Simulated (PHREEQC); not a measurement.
# Cooling-tower water

A made-up water analysis in mmol/kgw, 20 °C, pH 6.79, pe 10.2: Na 22.8; K 1.32; Ca 0.739; Mg 4.82; Cl 7.51; S(6) 6.1; Alkalinity (meq/kgw) 15; Br 0.061; Cu(2) 0.524.

Na is adjusted to close the charge balance.
Valence states are taken as typed.

Computed with PHREEQC (ion-association model, wateq4f.dat).

Question: Give the saturation index SI = log(IAP/K) of Tenorite (CuO), Malachite (Cu2(OH)2CO3), Mirabilite (Na2SO4:10H2O), Epsomite (MgSO4:7H2O), before anything precipitates. Which could form?

Answer: Tenorite +1.07; Malachite +3.63; Mirabilite -4.79; Epsomite -3.18. Supersaturated: Tenorite, Malachite. (pH 6.79.)

A positive SI says that a solid can form, not how fast.
